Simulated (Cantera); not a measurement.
Dilute partial oxidation

An isothermal, constant-pressure homogeneous reactor starts with C₂H₆ : O₂ : N₂ = 0.019 : 0.03 : 1 (molar parts), equivalence ratio 2.2, at 1050 K and 760 Torr.

Computed with Cantera and GRI-Mech 3.0 (53 species, 325 reactions). The temperature is held fixed by assumption; the heat of reaction is taken as removed at once.

| t (s) | x C₂H₆ | x O₂ | x CO₂ | x N₂O | x C₂H |
|---|---|---|---|---|---|
| 1.00e-6 | 0.0181 | 0.0286 | <1e-12 | <1e-12 | <1e-12 |
| 3.88e-6 | 0.0181 | 0.0286 | <1e-12 | <1e-12 | <1e-12 |
| 1.51e-5 | 0.0181 | 0.0286 | <1e-12 | <1e-12 | <1e-12 |
| 5.84e-5 | 0.0181 | 0.0286 | <1e-12 | <1e-12 | <1e-12 |
| 0.000227 | 0.0181 | 0.0286 | <1e-12 | <1e-12 | <1e-12 |
| 0.000879 | 0.0181 | 0.0286 | <1e-12 | <1e-12 | <1e-12 |
| 0.00341 | 0.0181 | 0.0286 | 2.72e-12 | <1e-12 | <1e-12 |
| 0.0132 | 0.0181 | 0.0286 | 2.61e-11 | 1.42e-11 | <1e-12 |
| 0.0514 | 0.0180 | 0.0285 | 1.05e-9 | 1.77e-10 | <1e-12 |
| 0.199 | 0.0136 | 0.0265 | 2.78e-6 | 2.49e-9 | <1e-12 |
| 0.773 | 9.57e-5 | 7.86e-5 | 0.00176 | 5.61e-9 | <1e-12 |
| 3.00 | 5.42e-5 | 7.06e-6 | 0.00182 | 5.17e-9 | <1e-12 |
x: mole fraction; the columns are a selection and need not sum to one.

Equilibrium at this temperature and pressure: C₂H₆ <1e-12, O₂ <1e-12, CO₂ 0.00865, N₂O <1e-12, C₂H <1e-12 (gas phase only).
